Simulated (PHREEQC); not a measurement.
Predominance of Cd at 25 °C: total Cd 0.001 mol/kgw, in an inert sodium salt; pH is set by adding NaOH or an inert acid, and the ionic strength runs from 0.11 to 0.63 mol/kgw over the map. No CO2 enters from the air. The second axis is log10 of total C(4) in mol/kgw; Cd is present as Cd, under 0.21 atm of O2. Solids allowed: Cd(OH)2, Otavite. Others were left out.  Each point names the form that holds most of the Cd.

Computed with PHREEQC (ion-association model, wateq4f.dat).

```
log total C(4) | pH from 4 to 13 in steps of 0.56
    -1 | 1  1  3  3  3  3  3  3  3  3  3  3  3  3  2  2  2
  -1.5 | 1  1  3  3  3  3  3  3  3  3  3  3  3  3  2  2  2
    -2 | 1  1  1  3  3  3  3  3  3  3  3  3  3  3  2  2  2
  -2.5 | 1  1  1  3  3  3  3  3  3  3  3  3  3  2  2  2  2
    -3 | 1  1  1  1  3  3  3  3  3  3  3  3  3  2  2  2  2
  -3.5 | 1  1  1  1  1  1  1  1  1  2  2  2  2  2  2  2  2
    -4 | 1  1  1  1  1  1  1  1  1  2  2  2  2  2  2  2  2
  -4.5 | 1  1  1  1  1  1  1  1  1  2  2  2  2  2  2  2  2
    -5 | 1  1  1  1  1  1  1  1  1  2  2  2  2  2  2  2  2
  -5.5 | 1  1  1  1  1  1  1  1  1  2  2  2  2  2  2  2  2
    -6 | 1  1  1  1  1  1  1  1  1  2  2  2  2  2  2  2  2
  -6.5 | 1  1  1  1  1  1  1  1  1  2  2  2  2  2  2  2  2
    -7 | 1  1  1  1  1  1  1  1  1  2  2  2  2  2  2  2  2
```

Key: 1 = Cd+2, 2 = Cd(OH)2 (solid), 3 = Otavite (solid).

Phases and species missing from the database can't appear, and slow reactions may keep a real system off this map.
